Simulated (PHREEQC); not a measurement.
PHREEQC input (ion-association model, phreeqc.dat):

```
SOLUTION 1
  temp 55
  units mol/kgw
  pH 7 charge
  N(-3) 0.009
  C(4) 0.01
  P 0.39
  K 1.17
END
```

Output (species under 1e-08 mol/kgw left out):

```
Initial solution 1.

-----------------------------Solution composition------------------------------

	Elements           Molality       Moles

	C(4)              1.000e-02   1.000e-02
	K                 1.170e+00   1.170e+00
	N(-3)             9.000e-03   9.000e-03
	P                 3.900e-01   3.900e-01

----------------------------Description of solution----------------------------

                                       pH  =  11.451      Charge balance
                                       pe  =   4.000
    Specific Conductance (µS/cm,  55°C)  = 99257
                        Density (g/cm³)  =   1.05878
                               Volume (L)  =   1.02408
                        Activity of water  =   0.973
                 Ionic strength (mol/kgw)  =   2.208e+00
                       Mass of water (kg)  =   1.000e+00
                 Total alkalinity (eq/kg)  =   7.890e-01
                       Total CO2 (mol/kg)  =   1.000e-02
                       Temperature (°C)  =  55.00
                  Electrical balance (eq)  =  -2.975e-14
 Percent error, 100*(Cat-|An|)/(Cat+|An|)  =  -0.00
                               Iterations  =  10
                                  Total H  = 1.111385e+02
                                  Total O  = 5.713576e+01

----------------------------Distribution of species----------------------------

                                               Log       Log       Log    mole V
   Species          Molality    Activity  Molality  Activity     Gamma  cm³/mol

   OH-             3.955e-02   2.012e-02    -1.403    -1.696    -0.293      0.37
   H2O             5.551e+01   9.727e-01     1.744    -0.012     0.000     18.28
C(4)          1.000e-02
   CO3-2           9.889e-03   1.324e-03    -2.005    -2.878    -0.873     -0.61
   HCO3-           1.112e-04   6.728e-05    -3.954    -4.172    -0.218     31.50
K             1.170e+00
   K+              1.158e+00   6.360e-01     0.064    -0.197    -0.260     10.95
   KHPO4-          1.168e-02   7.066e-03    -1.932    -2.151    -0.218     41.82
N(-3)         9.000e-03
   NH3             8.969e-03   1.491e-02    -2.047    -1.826     0.221     24.85
   NH4+            3.106e-05   1.361e-05    -4.508    -4.866    -0.358     19.00
P             3.900e-01
   PO4-3           3.306e-01   1.252e-03    -0.481    -2.903    -2.422    -13.43
   HPO4-2          4.772e-02   5.698e-03    -1.321    -2.244    -0.923     12.36
   KHPO4-          1.168e-02   7.066e-03    -1.932    -2.151    -0.218     41.82
   H2PO4-          4.608e-07   2.787e-07    -6.336    -6.555    -0.218     37.75

------------------------------Saturation indices-------------------------------

  Phase               SI** log IAP   log K(328 K,   1 atm)

  CO2(g)           -7.58     -9.33   -1.75  CO2
  H2(g)           -31.03    -34.17   -3.14  H2
  H2O(g)           -0.82     -0.01    0.81  H2O
  NH3(g)           -3.07     -1.83    1.24  NH3
  O2(g)           -12.22    -15.27   -3.05  O2

**For a gas, SI = log10(fugacity). Fugacity = pressure * phi / 1 atm.
  For ideal gases, phi = 1.
```

Precipitation was switched off in this run. Ionic strength above about 0.7 mol/kgw puts this run outside the model's range. Constants without temperature data keep their 25 °C values here. Rows of some solids may be left out of the saturation table. The pe isn't typed and stays at its default of 4, so the indices of metals, sulfur and redox gases mean little. Solids whose constants lack an enthalpy keep their 25 °C log K in the table.
